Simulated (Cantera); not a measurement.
A perfectly stirred reactor is fed with C2H4 : O2 : N2 = 1 : 2.5 : 9.4 (molar parts), equivalence ratio 1.2, at 5.50 bar; it is adiabatic with a 775 K inlet, and is followed from long to short residence time, starting on the burning branch (τ in s: 0.21, 0.07, 0.023, 0.0078, 0.0026, 0.00086, 0.00029, 9.5e-05, 3.2e-05, 1.1e-05, 3.5e-06).

Cantera simulation using GRI-Mech 3.0 (53 species, 325 reactions); the numbers are that mechanism's predictions, not measurements. GRI-Mech 3.0 was tuned for natural gas; its chemistry of ethylene as a main component is partial and can be far from experiment.

x: mole fraction; the columns are a selection and need not sum to one.

```tsv
τ (s)	T (K)	x C2H4	x O2	x C2H6	x CH2	x H2O2	x CH3
0.21	2664	4.72e-8	0.00192	<1e-12	1.14e-8	1.30e-7	3.07e-8
0.070	2664	1.41e-7	0.00194	<1e-12	3.40e-8	1.31e-7	9.13e-8
0.023	2663	4.24e-7	0.00201	<1e-12	1.02e-7	1.33e-7	2.71e-7
0.0078	2659	1.21e-6	0.00220	1.91e-12	2.91e-7	1.40e-7	7.49e-7
0.0026	2649	(withheld)	(withheld)	6.23e-12	(withheld)	(withheld)	(withheld)
0.00086	2625	8.96e-6	0.00372	2.11e-11	2.02e-6	1.88e-7	4.39e-6
0.00029	2579	2.20e-5	0.00560	7.10e-11	4.53e-6	2.35e-7	8.92e-6
9.5e-5	2506	5.42e-5	0.00859	2.65e-10	9.67e-6	3.01e-7	1.84e-5
3.2e-5	2415	0.000138	0.0127	1.19e-9	2.02e-5	3.93e-7	4.12e-5
1.1e-5	2307	(withheld)	(withheld)	(withheld)	(withheld)	(withheld)	(withheld)
3.5e-6	2065	0.00261	0.0441	5.87e-7	0.000130	1.30e-6	0.000527
```

Q: Fill in the missing entries.

A: 
- 0.0026, x C2H4: 3.39e-6
- 0.0026, x O2: 0.00267
- 0.0026, x CH2: 7.98e-7
- 0.0026, x H2O2: 1.57e-7
- 0.0026, x CH3: 1.93e-6
- 1.1e-5, x C2H4: 0.000402
- 1.1e-5, x O2: 0.0195
- 1.1e-5, x C2H6: 8.30e-9
- 1.1e-5, x CH2: 4.55e-5
- 1.1e-5, x H2O2: 5.46e-7
- 1.1e-5, x CH3: 0.000108
